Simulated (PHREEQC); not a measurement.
## Alkaline etch or developer: an equilibrium model

Consider water at 25 °C with 6.4 mmol/kgw KOH and 15 mmol/kgw NaAlO2. Closed to the air; pH follows from the charge balance.

The numbers come from PHREEQC with the ion-association model, phreeqc.dat.

Question: Give the saturation index SI = log(IAP/K) of Al(OH)3(a) (Al(OH)3), Gibbsite (Al(OH)3), before anything precipitates. Which could form?

Answer: Al(OH)3(a) -1.76; Gibbsite +0.93. Supersaturated: Gibbsite. (pH 11.74.)
